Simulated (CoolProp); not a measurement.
The fluid at 298.15 K and 0.808 MPa (gas) is heated at constant pressure to 343.6 K. The same conditions are run with several fluids, on thermodynamics alone (safety and materials aside).

The numbers come from the reference Helmholtz-energy equation of state of each fluid (normal hydrogen: Leachman 2009; CHF3 (R23): Penoncello 2003; nitrous oxide: Lemmon 2006; ethane: Bücker 2006; R1132(E): Akasaka 2024) in CoolProp.

Question: Rank normal hydrogen, CHF3 (R23), nitrous oxide, ethane, R1132(E) by heat (kJ/kg), highest first.

Answer: normal hydrogen (654), ethane (87.6), R1132(E) (48.6), nitrous oxide (42.9), CHF3 (R23) (36.9)

```csv
fluid,final density (kg/m³)
normal hydrogen,0.568
CHF3 (R23),20.6
nitrous oxide,12.8
ethane,8.85
R1132(E),19.3
```
